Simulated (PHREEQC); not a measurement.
PHREEQC input (ion-association model, wateq4f.dat):

```
SOLUTION 1
  temp 90
  units mol/kgw
  pH 7 charge
  S(-2) 0.084
  Na 0.084
  Cl 0.0056
  Mn(2) 0.0028
END
```

Output (species under 1e-12 mol/kgw left out):

```
Initial solution 1.

-----------------------------Solution composition------------------------------

	Elements           Molality       Moles

	Cl                5.600e-03   5.600e-03
	Mn(2)             2.800e-03   2.800e-03
	Na                8.400e-02   8.400e-02
	S(-2)             8.400e-02   8.400e-02

----------------------------Description of solution----------------------------

                                       pH  =   8.380      Charge balance
                                       pe  =   4.000
                        Activity of water  =   0.997
                 Ionic strength (mol/kgw)  =   9.153e-02
                       Mass of water (kg)  =   1.000e+00
                 Total alkalinity (eq/kg)  =   8.400e-02
                       Temperature (°C)  =  90.00
                  Electrical balance (eq)  =   2.798e-12
 Percent error, 100*(Cat-|An|)/(Cat+|An|)  =   0.00
                               Iterations  =   6
                                  Total H  = 1.110977e+02
                                  Total O  = 5.550685e+01

----------------------------Distribution of species----------------------------

                                               Log       Log       Log    mole V
   Species          Molality    Activity  Molality  Activity     Gamma  cm³/mol

   OH-             1.199e-04   8.885e-05    -3.921    -4.051    -0.130     (0)
   H+              5.147e-09   4.165e-09    -8.288    -8.380    -0.092      0.00
   H2O             5.551e+01   9.970e-01     1.744    -0.001     0.000     18.66
Cl            5.600e-03
   Cl-             5.582e-03   4.149e-03    -2.253    -2.382    -0.129     (0)
   MnCl+           1.829e-05   1.398e-05    -4.738    -4.855    -0.117     (0)
   MnCl2           2.479e-08   2.532e-08    -7.606    -7.597     0.009     (0)
   MnCl3-          3.787e-11   2.893e-11   -10.422   -10.539    -0.117     (0)
Mn(2)         2.800e-03
   Mn+2            2.266e-03   8.269e-04    -2.645    -3.083    -0.438     (0)
   MnOH+           5.159e-04   3.942e-04    -3.287    -3.404    -0.117     (0)
   MnCl+           1.829e-05   1.398e-05    -4.738    -4.855    -0.117     (0)
   MnCl2           2.479e-08   2.532e-08    -7.606    -7.597     0.009     (0)
   MnCl3-          3.787e-11   2.893e-11   -10.422   -10.539    -0.117     (0)
Na            8.400e-02
   Na+             8.400e-02   6.393e-02    -1.076    -1.194    -0.119     (0)
S(-2)         8.400e-02
   HS-             8.296e-02   6.148e-02    -1.081    -1.211    -0.130     (0)
   H2S             8.381e-04   8.560e-04    -3.077    -3.068     0.009     (0)
   S-2             2.023e-04   6.895e-05    -3.694    -4.161    -0.468     (0)

------------------------------Saturation indices-------------------------------

  Phase               SI** log IAP   log K(363 K,   1 atm)

  Birnessite       -5.16     38.44   43.60  MnO2
  H2(g)           -24.76    -28.14   -3.38  H2
  H2O(g)           -0.13     -0.00    0.13  H2O
  H2S(g)           -1.47     -3.07   -1.60  H2S
  Halite           -5.28     -3.58    1.70  NaCl
  Hausmannite      17.96     65.79   47.83  Mn3O4
  Manganite         0.72     26.06   25.34  MnOOH
  MnCl2:4H2O      -12.84     -7.85    4.99  MnCl2:4H2O
  MnS(Green)        1.05      4.09    3.04  MnS
  Nsutite          -4.13     38.44   42.56  MnO2
  O2(g)           -15.76    -18.88   -3.11  O2
  Pyrochroite      -1.52     13.68   15.20  Mn(OH)2
  Pyrolusite        5.60     38.44   32.84  MnO2
  Sulfur           17.83      3.84  -13.99  S

**For a gas, SI = log10(fugacity). Fugacity = pressure * phi / 1 atm.
  For ideal gases, phi = 1.
```

No solid was allowed to form. Examples of supersaturated solids here: MnS(Green). Others may be too. Constants without temperature data keep their 25 °C values here. The polysulfide entries of wateq4f.dat were taken out for this run. Rows of some solids may be left out of the saturation table. The pe isn't typed and stays at its default of 4, so the indices of metals, sulfur and redox gases mean little. Solids whose constants lack an enthalpy keep their 25 °C log K in the table.
